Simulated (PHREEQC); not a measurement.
A solution holds 0.00165 mol Na2SiF6 per kg of water, at 90 °C. Closed to the air; pH follows from the charge balance.

The numbers come from PHREEQC with the ion-association model, phreeqc.dat.

Question: Give the saturation index SI = log(IAP/K) of SiO2(a) (SiO2), Quartz (SiO2), Chalcedony (SiO2), before anything precipitates. Which could form?

Answer: SiO2(a) -0.56; Quartz +0.36; Chalcedony +0.10. Supersaturated: Quartz, Chalcedony. (pH 3.48.)

Constants without temperature data keep their 25 °C values here. SiF6-2 is the database's only silicon fluoride.
